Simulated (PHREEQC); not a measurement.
Part of a PHREEQC output (ion-association model, phreeqc.dat) (species under 1e-09 mol/kgw left out):

```
Initial solution 1.

-----------------------------Solution composition------------------------------

	Elements           Molality       Moles

	Cl                1.400e-04   1.400e-04
	K                 1.400e-04   1.400e-04
	S(6)              1.105e-01   1.105e-01
	Zn                1.100e-01   1.100e-01

----------------------------Description of solution----------------------------

                                       pH  =   3.868      Charge balance
                                       pe  =   4.000
    Specific Conductance (µS/cm,  85°C)  = 19633
                        Density (g/cm³)  =   0.98563
                               Volume (L)  =   1.03266
                        Activity of water  =   0.997
                 Ionic strength (mol/kgw)  =   2.132e-01
                       Mass of water (kg)  =   1.000e+00
                 Total alkalinity (eq/kg)  =  -1.080e-03
                       Temperature (°C)  =  85.00
                  Electrical balance (eq)  =   1.493e-09
 Percent error, 100*(Cat-|An|)/(Cat+|An|)  =   0.00
                               Iterations  =   7
                                  Total H  = 1.110135e+02
                                  Total O  = 5.594838e+01

----------------------------Distribution of species----------------------------

                                               Log       Log       Log    mole V
   Species          Molality    Activity  Molality  Activity     Gamma  cm³/mol

   H+              1.751e-04   1.357e-04    -3.757    -3.868    -0.111      0.00
   OH-             3.502e-09   2.355e-09    -8.456    -8.628    -0.172     -3.95
   H2O             5.551e+01   9.974e-01     1.744    -0.001     0.000     18.60
Cl            1.400e-04
   Cl-             1.056e-04   7.199e-05    -3.976    -4.143    -0.167     17.80
   ZnCl+           3.435e-05   2.354e-05    -4.464    -4.628    -0.164     16.66
   ZnCl2           2.066e-09   2.170e-09    -8.685    -8.664     0.021     38.90
K             1.400e-04
   K+              1.201e-04   8.134e-05    -3.920    -4.090    -0.169     10.46
   KSO4-           1.991e-05   1.427e-05    -4.701    -4.846    -0.145     34.45
S(6)          1.105e-01
   ZnSO4           4.598e-02   4.829e-02    -1.337    -1.316     0.021     16.55
   SO4-2           4.228e-02   1.044e-02    -1.374    -1.981    -0.607     17.44
   Zn(SO4)2-2      1.067e-02   2.791e-03    -1.972    -2.554    -0.582     15.59
   HSO4-           9.116e-04   6.519e-04    -3.040    -3.186    -0.146     41.86
   KSO4-           1.991e-05   1.427e-05    -4.701    -4.846    -0.145     34.45
Zn            1.100e-01
   Zn+2            5.331e-02   1.343e-02    -1.273    -1.872    -0.599    -27.34
   ZnSO4           4.598e-02   4.829e-02    -1.337    -1.316     0.021     16.55
   Zn(SO4)2-2      1.067e-02   2.791e-03    -1.972    -2.554    -0.582     15.59
   ZnCl+           3.435e-05   2.354e-05    -4.464    -4.628    -0.164     16.66
   ZnOH+           6.692e-06   4.785e-06    -5.174    -5.320    -0.146     (0)
   ZnCl2           2.066e-09   2.170e-09    -8.685    -8.664     0.021     38.90

------------------------------Saturation indices-------------------------------

  Phase               SI** log IAP   log K(358 K,   1 atm)

  H2(g)           -15.98    -19.10   -3.12  H2
  H2O(g)           -0.25     -0.00    0.25  H2O
  O2(g)           -34.95    -38.06   -3.11  O2
  Sylvite          -9.38     -8.23    1.15  KCl
  Zn(OH)2(e)       -5.64      5.86   11.50  Zn(OH)2

**For a gas, SI = log10(fugacity). Fugacity = pressure * phi / 1 atm.
  For ideal gases, phi = 1.
```

**Question.** What share of the K does its main species hold, and what mean charge does dissolved K carry?

**Answer.** K+ holds 86 % of the K; over all its species the charge per K is 0.72.

No solid was allowed to form. Complexes and solids missing from the database can't appear. Constants without temperature data keep their 25 °C values here. Rows of some solids may be left out of the saturation table. The pe isn't typed and stays at its default of 4, so the indices of metals, sulfur and redox gases mean little. The printed conductance leaves out ions that have no diffusion coefficient in the database. Solids whose constants lack an enthalpy keep their 25 °C log K in the table.
